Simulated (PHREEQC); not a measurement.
0.2 mol of Quartz (SiO2) is brought to equilibrium with 1 kg of water, with rising amounts of FeCl2, at 50 °C. The system is closed to oxygen. The system is closed to CO2. Only these solids could form: Quartz.

Equilibrium calculation in PHREEQC: ion-association model, wateq4f.dat.

```
FeCl2 added (mol)    pH  dissolved Si (mol/kgw)
-----------------  ----  ----------------------
0                  6.45                0.000229
0.00208               ?                0.000228
0.00417            5.66                0.000228
0.00625               ?                0.000228
0.00833            5.54                0.000227
0.0104                ?                0.000227
0.0125                ?                0.000226
0.0146             5.45                0.000226
0.0167                ?                0.000226
0.0187             5.41                0.000225
0.0208             5.39                0.000225
0.0229             5.37                0.000225
0.025              5.36                0.000224
```

Q: What belongs in the gaps?

A: 
- 0.00208, pH: 5.78
- 0.00625, pH: 5.59
- 0.0104, pH: 5.50
- 0.0125, pH: 5.47
- 0.0167, pH: 5.42

Complexes and solids missing from the database can't appear. Constants without temperature data keep their 25 °C values here.
